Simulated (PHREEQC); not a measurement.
Part of a PHREEQC output (ion-association model, wateq4f.dat) (species under 1e-09 mol/kgw left out):

```
Initial solution 1.

-----------------------------Solution composition------------------------------

	Elements           Molality       Moles

	B                 1.700e-01   1.700e-01
	C(4)              3.270e-04   3.270e-04  Equilibrium with CO2(g)
	Cl                6.000e-03   6.000e-03
	Cu(2)             3.000e-03   3.000e-03
	F                 6.800e-01   6.800e-01

----------------------------Description of solution----------------------------

                                       pH  =   0.874      Charge balance
                                       pe  =   4.000
                        Activity of water  =   0.994
                 Ionic strength (mol/kgw)  =   1.754e-01
                       Mass of water (kg)  =   1.000e+00
                 Total alkalinity (eq/kg)  =  -6.800e-01
                       Total CO2 (mol/kg)  =   3.270e-04
                       Temperature (°C)  =  25.00
                  Electrical balance (eq)  =   1.630e-10
 Percent error, 100*(Cat-|An|)/(Cat+|An|)  =   0.00
                               Iterations  =  10
                                  Total H  = 1.112126e+02
                                  Total O  = 5.552196e+01

----------------------------Distribution of species----------------------------

                                               Log       Log       Log    mole V
   Species          Molality    Activity  Molality  Activity     Gamma  cm³/mol

   H+              1.664e-01   1.336e-01    -0.779    -0.874    -0.095      0.00
   H2O             5.551e+01   9.938e-01     1.744    -0.003     0.000     18.07
B             1.700e-01
   BF4-            1.627e-01   1.128e-01    -0.789    -0.948    -0.159     (0)
   H3BO3           3.747e-03   3.901e-03    -2.426    -2.409     0.018     (0)
   BF3OH-          3.341e-03   2.317e-03    -2.476    -2.635    -0.159     (0)
   BF2(OH)2-       2.550e-04   1.768e-04    -3.594    -3.752    -0.159     (0)
   BF(OH)3-        1.991e-07   1.381e-07    -6.701    -6.860    -0.159     (0)
C(4)          3.270e-04
   CO2             3.270e-04   3.405e-04    -3.485    -3.468     0.018     (0)
   HCO3-           1.494e-09   1.127e-09    -8.826    -8.948    -0.123     (0)
Cl            6.000e-03
   Cl-             5.984e-03   4.320e-03    -2.223    -2.365    -0.142     (0)
   CuCl+           1.620e-05   1.180e-05    -4.790    -4.928    -0.138     (0)
   CuCl2           2.629e-08   2.737e-08    -7.580    -7.563     0.018     (0)
Cu(2)         3.000e-03
   Cu+2            2.982e-03   1.015e-03    -2.526    -2.994    -0.468     (0)
   CuCl+           1.620e-05   1.180e-05    -4.790    -4.928    -0.138     (0)
   CuF+            2.183e-06   1.642e-06    -5.661    -5.785    -0.124     (0)
   CuCl2           2.629e-08   2.737e-08    -7.580    -7.563     0.018     (0)
F             6.800e-01
   BF4-            1.627e-01   1.128e-01    -0.789    -0.948    -0.159     (0)
   HF              1.711e-02   1.781e-02    -1.767    -1.749     0.018     (0)
   BF3OH-          3.341e-03   2.317e-03    -2.476    -2.635    -0.159     (0)
   H2F2            7.941e-04   8.268e-04    -3.100    -3.083     0.018     (0)
   BF2(OH)2-       2.550e-04   1.768e-04    -3.594    -3.752    -0.159     (0)
   F-              1.239e-04   8.892e-05    -3.907    -4.051    -0.144     (0)
   HF2-            8.470e-06   6.077e-06    -5.072    -5.216    -0.144     (0)
   CuF+            2.183e-06   1.642e-06    -5.661    -5.785    -0.124     (0)
   BF(OH)3-        1.991e-07   1.381e-07    -6.701    -6.860    -0.159     (0)

------------------------------Saturation indices-------------------------------

  Phase               SI** log IAP   log K(298 K,   1 atm)

  Atacamite       -13.08     -5.74    7.34  Cu2(OH)3Cl
  Azurite         -27.14    -23.39    3.75  Cu3(OH)2(CO3)2
  CO2(g)           -2.00     -3.47   -1.47  CO2
  Cu(OH)2          -9.89     -1.25    8.64  Cu(OH)2
  CuCO3           -11.77    -21.40   -9.63  CuCO3
  CuF2            -10.48    -11.10   -0.62  CuF2
  CuF2:2H2O        -6.55    -11.10   -4.55  CuF2:2H2O
  H2(g)            -9.75    -12.90   -3.15  H2
  H2O(g)           -1.51     -0.00    1.51  H2O
  Malachite       -17.47    -12.32    5.15  Cu2(OH)2CO3
  Melanothallite  -11.45     -7.72    3.73  CuCl2
  O2(g)           -63.70    -66.59   -2.89  O2
  Tenorite         -8.87     -1.25    7.62  CuO

**For a gas, SI = log10(fugacity). Fugacity = pressure * phi / 1 atm.
  For ideal gases, phi = 1.
```

What share of the B does its main species hold, and what mean charge does dissolved B carry?

BF4- holds 96 % of the B; over all its species the charge per B is -0.98.

No solid was allowed to form. Complexes and solids missing from the database can't appear. Real BF4- forms and hydrolyses slowly; the run takes it at equilibrium. Rows of some solids may be left out of the saturation table. The pe isn't typed and stays at its default of 4, so the indices of metals, sulfur and redox gases mean little.
